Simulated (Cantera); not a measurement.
Adiabatic ignition

An adiabatic, constant-pressure homogeneous reactor starts with 16.0 % C2H4, 17.6 % O2, 66.4 % N2, at 1375 K and 8.68 atm.

Detailed kinetics in Cantera: GRI-Mech 3.0 (53 species, 325 reactions). GRI-Mech 3.0 was tuned for natural gas; its chemistry of ethylene as a main component is partial and can be far from experiment.

| t (s) | T (K) | x C2H4 | x O2 | x NO | x CO | x CH2 |
|---|---|---|---|---|---|---|
| 2.00e-6 | 1375 | 0.160 | 0.176 | <1e-12 | 9.08e-9 | <1e-12 |
| 6.93e-6 | 1375 | 0.160 | 0.176 | <1e-12 | 2.20e-7 | <1e-12 |
| 2.40e-5 | 2461 | 0.000355 | 0.00355 | 1.04e-5 | 0.165 | 0.000151 |
| 8.32e-5 | 2475 | 4.30e-5 | 2.15e-7 | 4.93e-5 | 0.200 | 2.55e-5 |
| 0.000288 | 2453 | 1.38e-5 | 5.81e-8 | 6.63e-5 | 0.227 | 8.58e-6 |
| 0.001000 | 2440 | 1.37e-6 | 2.29e-8 | 7.06e-5 | 0.239 | 1.50e-6 |
| 0.00346 | 2437 | 5.87e-10 | 1.92e-8 | 4.88e-5 | 0.241 | 3.11e-9 |
| 0.0120 | 2438 | 1.69e-12 | 1.90e-8 | 1.52e-5 | 0.241 | 3.06e-10 |
| 0.0416 | 2438 | 1.23e-12 | 1.90e-8 | 5.77e-6 | 0.241 | 2.27e-10 |
| 0.144 | 2438 | 1.21e-12 | 1.90e-8 | 4.97e-6 | 0.241 | 2.24e-10 |
| 0.500 | 2438 | 1.21e-12 | 1.90e-8 | 4.97e-6 | 0.241 | 2.24e-10 |
| 1.73 | 2438 | 1.21e-12 | 1.90e-8 | 4.97e-6 | 0.241 | 2.24e-10 |
| 6.00 | 2438 | 1.21e-12 | 1.90e-8 | 4.97e-6 | 0.241 | 2.24e-10 |
x: mole fraction; the columns are a selection and need not sum to one.

```yaml
time_of_steepest_temperature_rise: 21.2 µs
temperature at 6.00 s: 2438 K
equilibrium_temperature: 2438 K
x(C2H4) at 6.00 s: 1.21e-12 (gas-phase equilibrium 1.35e-12)
x(O2) at 6.00 s: 1.90e-8 (gas-phase equilibrium 1.90e-8)
x(NO) at 6.00 s: 4.97e-6 (gas-phase equilibrium 4.98e-6)
```
